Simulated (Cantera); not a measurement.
A closed system holds: 1 mol C2H2, 0.0074 mol O2, 0.5 mol N2, held at 350 °C and 0.00133 bar.

These are equilibrium values from Cantera (NASA tables, ideal gas, pure condensed phases), not measurements of a reactor. Candidate condensed phases: C, C6H6, C7H8, C8H18, H2O; 136 gas species. Kinetics and transport are ignored.

Base state: H2 0.622, N2 0.342, CH4 0.0263, H2O 0.00810, CO 0.00130, CO2 0.000358, NH3 1.09e-5 (mole fractions); condensed: C(graphite).

### Question
What changes in the equilibrium state with this change: temperature from 350 °C to 1127 °C?

### Answer
```json
[
 {"species": "H2", "before": "0.622", "after": "0.660"},
 {"species": "N2", "before": "0.342", "after": "0.330"},
 {"species": "CO", "before": "0.00130", "after": "0.00977"},
 {"species": "CH4", "before": "0.0263", "after": "2.51e-6"},
 {"species": "CO2", "before": "0.000358", "after": "<1e-9"},
 {"species": "H2O", "before": "0.00810", "after": "3.20e-8"},
 {"species": "C(graphite), mol", "before": "1.96", "after": "1.98"}
]
```
